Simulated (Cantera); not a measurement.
Standard-state values (1 bar) from the NASA 1993 polynomials, evaluated with Cantera. Values are per mole of reaction as written; species without (g) are pure solids or liquids, kept so even where they would boil at 1 bar.

Question: Between 300 and 2075 K, where is each reaction favourable under standard conditions?
- H₂O₂(g) + 2 Sr ⇌ 2 H(g) + 2 SrO

Answer: 
- H₂O₂(g) + 2 Sr ⇌ 2 H(g) + 2 SrO: ΔG° is -611 kJ at 300 K and -655 kJ at 2075 K; it stays negative (K > 1). ΔH° is -586 kJ and ΔS° 33 J/K at 2075 K.
